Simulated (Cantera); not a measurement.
An isothermal, constant-pressure homogeneous reactor starts with 1.35 % C₂H₄, 2.22 % O₂, 96.4 % N₂, equivalence ratio 1.8, at 950 K and 1600000 Pa.

Model: GRI-Mech 3.0 (53 species, 325 reactions), integrated in Cantera. GRI-Mech 3.0 was tuned for natural gas; its chemistry of ethylene as a main component is partial and can be far from experiment. The pressure lies above the range GRI-Mech 3.0 was tuned for (to about 10 atm). Below about 1000 K GRI-Mech 3.0 lacks low-temperature oxidation paths. The temperature is held fixed by assumption; the heat of reaction is taken as removed at once.

### Question
Predict: x(C₂H₄) at 50.0 s; x(CO₂) at 50.0 s.

### Answer
| Item | Value |
|---|---|
| x(C₂H₄) at 50.0 s | 0.00209 (gas-phase equilibrium 8.80e-10) |
| x(CO₂) at 50.0 s | 0.00361 (gas-phase equilibrium 0.0106) |
